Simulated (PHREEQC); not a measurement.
0.054 mol of Quartz (SiO2) reacts with 1 kg of water at 80 °C by the database's rate law, with 0.48 m² per mol, salt factor 1. Oxygen is held at 0.21 atm. CO2 is held at log p = -2.5 (atm). Nothing may precipitate in this run.

Base run: PHREEQC, ion-association model, phreeqc.dat. Each further column changes one thing. The table gives dissolved Si (mol/kgw).

```tsv
time (s)	base	surface area ten times larger	temperature from 80 to 95 °C
8000	1.20e-9	1.20e-8	4.19e-9
20100	3.02e-9	3.02e-8	1.05e-8
50500	7.59e-9	7.59e-8	2.65e-8
127000	1.91e-8	1.91e-7	6.65e-8
318000	4.78e-8	4.78e-7	1.67e-7
505000	7.59e-8	7.58e-7	2.64e-7
1270000	1.91e-7	1.90e-6	6.65e-7
3180000	4.78e-7	4.75e-6	1.66e-6
8000000	1.20e-6	1.19e-5	4.18e-6
```

At this temperature some constants are extrapolated from 25 °C, and those without enthalpy data are left unchanged.
